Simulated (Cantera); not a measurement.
# Premixed flame

A freely propagating, adiabatic, planar premixed flame of 5.13 % C2H6, 20.0 % O2, 74.9 % N2, equivalence ratio 0.90, unburnt at 523 K and 51000 Pa; multicomponent+Soret transport, grid criteria slope 0.08 and curve 0.16, no radiation.

Model: GRI-Mech 3.0 (53 species, 325 reactions), integrated in Cantera. Burning velocities carry a grid error of a few per cent, more on coarse grids.

```json
[
 {"z (mm)": "-1.75", "T (K)": "523", "u (m/s)": "1.13", "x C2H6": "0.0513", "x O2": "0.199", "x H2O2": "3.61e-8", "x C2H4": "2.34e-7", "x C2H2": "1.10e-8", "x NO": "<1e-8"},
 {"z (mm)": "-1.17", "T (K)": "525", "u (m/s)": "1.14", "x C2H6": "0.0512", "x O2": "0.199", "x H2O2": "4.52e-7", "x C2H4": "3.95e-6", "x C2H2": "1.79e-7", "x NO": "<1e-8"},
 {"z (mm)": "-0.875", "T (K)": "530", "u (m/s)": "1.15", "x C2H6": "0.0512", "x O2": "0.199", "x H2O2": "2.01e-6", "x C2H4": "2.14e-5", "x C2H2": "9.50e-7", "x NO": "<1e-8"},
 {"z (mm)": "-0.583", "T (K)": "569", "u (m/s)": "1.24", "x C2H6": "0.0506", "x O2": "0.195", "x H2O2": "1.26e-5", "x C2H4": "0.000221", "x C2H2": "9.53e-6", "x NO": "5.24e-8"},
 {"z (mm)": "-0.292", "T (K)": "894", "u (m/s)": "1.99", "x C2H6": "0.0393", "x O2": "0.166", "x H2O2": "4.87e-5", "x C2H4": "0.00267", "x C2H2": "0.000141", "x NO": "8.66e-7"},
 {"z (mm)": "-0.146", "T (K)": "1289", "u (m/s)": "2.93", "x C2H6": "0.0189", "x O2": "0.127", "x H2O2": "3.46e-5", "x C2H4": "0.00476", "x C2H2": "0.000409", "x NO": "2.43e-6"},
 {"z (mm)": "0", "T (K)": "1679", "u (m/s)": "3.89", "x C2H6": "0.00160", "x O2": "0.0811", "x H2O2": "2.15e-6", "x C2H4": "0.00250", "x C2H2": "0.000676", "x NO": "5.23e-6"},
 {"z (mm)": "0.146", "T (K)": "1829", "u (m/s)": "4.25", "x C2H6": "7.42e-6", "x O2": "0.0541", "x H2O2": "2.82e-7", "x C2H4": "0.000151", "x C2H2": "0.000124", "x NO": "8.93e-6"},
 {"z (mm)": "0.292", "T (K)": "1867", "u (m/s)": "4.32", "x C2H6": "<1e-8", "x O2": "0.0439", "x H2O2": "2.19e-7", "x C2H4": "2.97e-6", "x C2H2": "4.30e-6", "x NO": "1.16e-5"},
 {"z (mm)": "0.583", "T (K)": "1909", "u (m/s)": "4.40", "x C2H6": "<1e-8", "x O2": "0.0377", "x H2O2": "1.95e-7", "x C2H4": "<1e-8", "x C2H2": "<1e-8", "x NO": "1.47e-5"},
 {"z (mm)": "1.17", "T (K)": "1965", "u (m/s)": "4.50", "x C2H6": "<1e-8", "x O2": "0.0344", "x H2O2": "1.58e-7", "x C2H4": "<1e-8", "x C2H2": "<1e-8", "x NO": "1.95e-5"},
 {"z (mm)": "2.33", "T (K)": "2037", "u (m/s)": "4.64", "x C2H6": "<1e-8", "x O2": "0.0321", "x H2O2": "1.19e-7", "x C2H4": "<1e-8", "x C2H2": "<1e-8", "x NO": "2.83e-5"},
 {"z (mm)": "4.66", "T (K)": "2118", "u (m/s)": "4.80", "x C2H6": "<1e-8", "x O2": "0.0294", "x H2O2": "8.78e-8", "x C2H4": "<1e-8", "x C2H2": "<1e-8", "x NO": "4.56e-5"}
]
```
x: mole fraction of selected species; z is measured from the peak of heat release.

laminar burning velocity: 113 cm/s
thermal thickness: 0.583 mm
peak x(H2O2): 4.99e-5
peak x(C2H4): 0.00485
peak x(C2H2): 0.000695
grid points: 154
